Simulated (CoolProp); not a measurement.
CF3OCH3 (HFE-143m) along the isotherm 416.9 K: fugacity coefficient from the reference equation and from simpler models built on Tc = 377.9 K, pc = 3.645 MPa, ω = 0.289; each cubic takes its own stable root.

The numbers come from the reference Helmholtz-energy equation of state, Akasaka 2012 in CoolProp.

```tsv
p (MPa)	phase	reference	van der Waals	Redlich-Kwong
0.514	gas	0.9637	0.9672	0.9642
1.03	gas	0.9279	0.9345	0.9289
1.54	gas	0.8932	0.9024	0.8946
2.06	gas	0.8585	0.8697	0.8602
2.57	gas	0.8250	0.8376	0.8268
3.09	gas	0.7914	(withheld)	0.7933
3.6	gas	0.7589	0.7724	0.7608
4.11	supercritical	0.7270	0.7395	0.7286
4.63	supercritical	0.6949	0.7051	0.6960
5.14	supercritical	(withheld)	(withheld)	0.6644
5.66	supercritical	0.6333	0.6365	0.6332
6.17	supercritical	0.6044	0.6064	0.6044
6.69	supercritical	0.5769	0.5797	0.5776
7.2	supercritical	0.5521	0.5568	0.5541
```

Question: Complete the blanks.

Answer: 
- 3.09, van der Waals: 0.8048
- 5.14, reference: 0.6640
- 5.14, van der Waals: 0.6705
